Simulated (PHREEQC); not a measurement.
PHREEQC input (ion-association model, wateq4f.dat):

```
SOLUTION 1
  temp 30
  units mol/kgw
  pH 7 charge
  S(6) 0.065
  Zn 0.065
  Cl 0.000154
  Cu(2) 7.7e-05
END
```

Output (species under 1e-10 mol/kgw left out):

```
Initial solution 1.

-----------------------------Solution composition------------------------------

	Elements           Molality       Moles

	Cl                1.540e-04   1.540e-04
	Cu(2)             7.700e-05   7.700e-05
	S(6)              6.500e-02   6.500e-02
	Zn                6.500e-02   6.500e-02

----------------------------Description of solution----------------------------

                                       pH  =   5.497      Charge balance
                                       pe  =   4.000
                        Activity of water  =   0.998
                 Ionic strength (mol/kgw)  =   1.322e-01
                       Mass of water (kg)  =   1.000e+00
                 Total alkalinity (eq/kg)  =   6.565e-17
                       Temperature (°C)  =  30.00
                  Electrical balance (eq)  =  -3.197e-14
 Percent error, 100*(Cat-|An|)/(Cat+|An|)  =  -0.00
                               Iterations  =  10
                                  Total H  = 1.110124e+02
                                  Total O  = 5.576622e+01

----------------------------Distribution of species----------------------------

                                               Log       Log       Log    mole V
   Species          Molality    Activity  Molality  Activity     Gamma  cm³/mol

   H+              3.916e-06   3.183e-06    -5.407    -5.497    -0.090      0.00
   OH-             6.150e-09   4.540e-09    -8.211    -8.343    -0.132     (0)
   H2O             5.551e+01   9.984e-01     1.744    -0.001     0.000     18.09
Cl            1.540e-04
   Cl-             1.480e-04   1.098e-04    -3.830    -3.960    -0.130     (0)
   ZnCl+           5.950e-06   4.446e-06    -5.226    -5.352    -0.127     (0)
   ZnOHCl          1.340e-08   1.382e-08    -7.873    -7.860     0.013     (0)
   CuCl+           8.395e-09   6.273e-09    -8.076    -8.202    -0.127     (0)
   ZnCl2           5.056e-10   5.213e-10    -9.296    -9.283     0.013     (0)
Cu(2)         7.700e-05
   Cu+2            4.549e-05   1.669e-05    -4.342    -4.778    -0.435     (0)
   CuSO4           3.139e-05   3.236e-05    -4.503    -4.490     0.013     (0)
   CuOH+           7.006e-08   5.236e-08    -7.155    -7.281    -0.127     (0)
   Cu(OH)2         3.329e-08   3.432e-08    -7.478    -7.464     0.013     (0)
   CuCl+           8.395e-09   6.273e-09    -8.076    -8.202    -0.127     (0)
   Cu2(OH)2+2      5.731e-09   1.955e-09    -8.242    -8.709    -0.467     (0)
S(6)          6.500e-02
   SO4-2           2.730e-02   9.178e-03    -1.564    -2.037    -0.473     (0)
   ZnSO4           2.626e-02   2.707e-02    -1.581    -1.567     0.013     (0)
   Zn(SO4)2-2      5.702e-03   1.945e-03    -2.244    -2.711    -0.467     (0)
   CuSO4           3.139e-05   3.236e-05    -4.503    -4.490     0.013     (0)
   HSO4-           4.200e-06   3.174e-06    -5.377    -5.498    -0.122     (0)
Zn            6.500e-02
   Zn+2            3.302e-02   1.212e-02    -1.481    -1.917    -0.435     (0)
   ZnSO4           2.626e-02   2.707e-02    -1.581    -1.567     0.013     (0)
   Zn(SO4)2-2      5.702e-03   1.945e-03    -2.244    -2.711    -0.467     (0)
   ZnOH+           7.919e-06   6.052e-06    -5.101    -5.218    -0.117     (0)
   ZnCl+           5.950e-06   4.446e-06    -5.226    -5.352    -0.127     (0)
   Zn(OH)2         1.456e-08   1.501e-08    -7.837    -7.824     0.013     (0)
   ZnOHCl          1.340e-08   1.382e-08    -7.873    -7.860     0.013     (0)
   ZnCl2           5.056e-10   5.213e-10    -9.296    -9.283     0.013     (0)

------------------------------Saturation indices-------------------------------

  Phase               SI** log IAP   log K(303 K,   1 atm)

  Antlerite        -2.67      5.62    8.29  Cu3(OH)4SO4
  Atacamite        -4.14      2.97    7.11  Cu2(OH)3Cl
  Bianchite        -2.19     -3.96   -1.77  ZnSO4:6H2O
  Brochantite      -3.51     11.83   15.34  Cu4(OH)6SO4
  Chalcanthite     -4.20     -6.82   -2.62  CuSO4:5H2O
  Cu(OH)2          -2.24      6.22    8.46  Cu(OH)2
  CuOCuSO4        -11.70     -0.60   11.10  CuO:CuSO4
  CuSO4            -9.61     -6.81    2.79  CuSO4
  Goslarite        -2.04     -3.96   -1.92  ZnSO4:7H2O
  H2(g)           -18.99    -22.17   -3.17  H2
  H2O(g)           -1.38     -0.00    1.38  H2O
  Langite          -4.48     11.83   16.31  Cu4(OH)6SO4:H2O
  Melanothallite  -16.28    -12.70    3.58  CuCl2
  O2(g)           -43.54    -46.46   -2.93  O2
  Tenorite         -1.22      6.22    7.44  CuO
  Zincite(c)       -1.80      9.08   10.88  ZnO
  Zincosite        -6.73     -3.95    2.78  ZnSO4
  Zn(OH)2-a        -3.37      9.08   12.45  Zn(OH)2
  Zn(OH)2-b        -2.67      9.08   11.75  Zn(OH)2
  Zn(OH)2-c        -3.12      9.08   12.20  Zn(OH)2
  Zn(OH)2-e        -2.42      9.08   11.50  Zn(OH)2
  Zn(OH)2-g        -2.63      9.08   11.71  Zn(OH)2
  Zn2(OH)2SO4      -2.38      5.12    7.50  Zn2(OH)2SO4
  Zn2(OH)3Cl       -6.50      8.70   15.20  Zn2(OH)3Cl
  Zn3O(SO4)2      -17.10      1.17   18.27  ZnO:2ZnSO4
  Zn4(OH)6SO4      -5.12     23.28   28.40  Zn4(OH)6SO4
  Zn5(OH)8Cl2     -12.03     26.47   38.50  Zn5(OH)8Cl2
  ZnCl2           -16.65     -9.84    6.82  ZnCl2
  ZnMetal         -35.23     -9.92   25.31  Zn
  ZnO(a)           -2.23      9.08   11.31  ZnO
  ZnSO4:H2O        -3.26     -3.95   -0.70  ZnSO4:H2O

**For a gas, SI = log10(fugacity). Fugacity = pressure * phi / 1 atm.
  For ideal gases, phi = 1.
```

This is a speciation only: nothing precipitates in the calculation. Rows of some solids may be left out of the saturation table. The pe isn't typed and stays at its default of 4, so the indices of metals, sulfur and redox gases mean little.
